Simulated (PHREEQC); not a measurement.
PHREEQC input (ion-association model, phreeqc.dat):

```
SOLUTION 1
  temp 65
  units mol/kgw
  pH 7 charge
  F 0.846
  N(-3) 0.013
  Cl 0.01
END
```

Output:

```
Initial solution 1.

-----------------------------Solution composition------------------------------

	Elements           Molality       Moles

	Cl                1.000e-02   1.000e-02
	F                 8.460e-01   8.460e-01
	N(-3)             1.300e-02   1.300e-02

----------------------------Description of solution----------------------------

                                       pH  =   1.492      Charge balance
                                       pe  =   4.000
    Specific Conductance (µS/cm,  65°C)  = 27597
                        Density (g/cm³)  =   0.98641
                               Volume (L)  =   1.03153
                        Activity of water  =   0.985
                 Ionic strength (mol/kgw)  =   5.123e-02
                       Mass of water (kg)  =   1.000e+00
                 Total alkalinity (eq/kg)  =  -8.430e-01
                       Temperature (°C)  =  65.00
                  Electrical balance (eq)  =   1.226e-15
 Percent error, 100*(Cat-|An|)/(Cat+|An|)  =   0.00
                               Iterations  =  10
                                  Total H  = 1.119074e+02
                                  Total O  = 5.550622e+01

----------------------------Distribution of species----------------------------

                                               Log       Log       Log    mole V
   Species          Molality    Activity  Molality  Activity     Gamma  cm³/mol

   H+              3.823e-02   3.222e-02    -1.418    -1.492    -0.074      0.00
   OH-             4.823e-12   3.842e-12   -11.317   -11.415    -0.099     -3.76
   H2O             5.551e+01   9.851e-01     1.744    -0.007     0.000     18.37
Cl            1.000e-02
   Cl-             1.000e-02   7.997e-03    -2.000    -2.097    -0.097     18.18
F             8.460e-01
   HF              7.729e-01   7.821e-01    -0.112    -0.107     0.005     13.65
   HF2-            3.185e-02   2.568e-02    -1.497    -1.590    -0.093     22.82
   F-              9.380e-03   7.473e-03    -2.028    -2.126    -0.099     -1.71
H(0)          1.023e-14
   H2              5.113e-15   5.173e-15   -14.291   -14.286     0.005     28.58
N(-3)         1.300e-02
   NH4+            1.300e-02   1.021e-02    -1.886    -1.991    -0.105     18.39
   NH3             2.126e-09   2.151e-09    -8.672    -8.667     0.005     24.73
O(0)          0.000e+00
   O2              0.000e+00   0.000e+00   -52.444   -52.439     0.005     32.59

------------------------------Saturation indices-------------------------------

  Phase               SI** log IAP   log K(338 K,   1 atm)

  H2(g)           -11.15    -14.29   -3.14  H2
  H2O(g)           -0.62     -0.01    0.61  H2O
  NH3(g)           -9.75     -8.67    1.08  NH3
  O2(g)           -49.36    -52.44   -3.08  O2

**For a gas, SI = log10(fugacity). Fugacity = pressure * phi / 1 atm.
  For ideal gases, phi = 1.
```

No solid was allowed to form. Away from 25 °C the constants follow the database's enthalpies or fits; those with neither stay at their 25 °C values. Rows of some solids may be left out of the saturation table. The pe isn't typed and stays at its default of 4, so the indices of metals, sulfur and redox gases mean little. The printed conductance leaves out ions that have no diffusion coefficient in the database. Solids whose constants lack an enthalpy keep their 25 °C log K in the table.
